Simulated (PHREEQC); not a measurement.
PHREEQC input (Pitzer model, pitzer.dat):

```
SOLUTION 1
  temp 28
  units mmol/kgw
  pH 7 charge
  Cl 11.6
  Sr 5.8
  S(6) 0.63
  Na 1.26
END
```

Output (species under 1e-10 mol/kgw left out):

```
Initial solution 1.

-----------------------------Solution composition------------------------------

	Elements           Molality       Moles

	Cl                1.160e-02   1.160e-02
	Na                1.260e-03   1.260e-03
	S(6)              6.300e-04   6.300e-04
	Sr                5.800e-03   5.800e-03

----------------------------Description of solution----------------------------

                                       pH  =   6.949      Charge balance
                                       pe  =   4.000
    Specific Conductance (µS/cm,  28°C)  = 1623
                        Density (g/cm³)  =   0.99712
                               Volume (L)  =   1.00390
                        Activity of water  =   1.000
                 Ionic strength (mol/kgw)  =   1.929e-02
                       Mass of water (kg)  =   1.000e+00
                 Total alkalinity (eq/kg)  =  -1.062e-18
                       Temperature (°C)  =  28.00
                  Electrical balance (eq)  =   1.896e-14
 Percent error, 100*(Cat-|An|)/(Cat+|An|)  =   0.00
                               Iterations  =   5
                         Gamma iterations  =   2
                      Osmotic coefficient  =   0.91409
                         Density of water  =   0.99623
                                  Total H  = 1.110124e+02
                                  Total O  = 5.550874e+01

----------------------------Distribution of species----------------------------

                                                    MacInnes  MacInnes
                                MacInnes       Log       Log       Log    mole V
   Species          Molality    Activity  Molality  Activity     Gamma  cm³/mol

   OH-             1.323e-07   1.127e-07    -6.878    -6.948    -0.069     -3.88
   H+              1.285e-07   1.124e-07    -6.891    -6.949    -0.058      0.00
   H2O             5.551e+01   9.997e-01     1.744    -0.000     0.000     18.08
Cl            1.160e-02
   Cl-             1.160e-02   1.009e-02    -1.936    -1.996    -0.060     18.25
Na            1.260e-03
   Na+             1.260e-03   1.101e-03    -2.900    -2.958    -0.059     -1.18
S(6)          6.300e-04
   SO4-2           6.300e-04   2.773e-04    -3.201    -3.557    -0.356     15.25
   HSO4-           3.786e-09   3.230e-09    -8.422    -8.491    -0.069     40.57
Sr            5.800e-03
   Sr+2            5.800e-03   3.362e-03    -2.237    -2.473    -0.237    -17.54

------------------------------Saturation indices-------------------------------

  Phase               SI** log IAP   log K(301 K,   1 atm)

  Celestite         0.64     -6.03   -6.67  SrSO4
  H2O(g)           -1.43     -0.00    1.43  H2O
  Halite           -6.54     -4.95    1.59  NaCl
  Mirabilite       -8.36     -9.47   -1.11  Na2SO4:10H2O
  Thenardite       -9.16     -9.47   -0.31  Na2SO4

**For a gas, SI = log10(fugacity). Fugacity = pressure * phi / 1 atm.
  For ideal gases, phi = 1.
```

This is a speciation only: nothing precipitates in the calculation. Saturation is exceeded, for instance for Celestite; the values hold only as long as no solid forms. Species that the database lacks are ignored. Rows of some solids may be left out of the saturation table. The pe isn't typed and stays at its default of 4, so the indices of metals, sulfur and redox gases mean little.
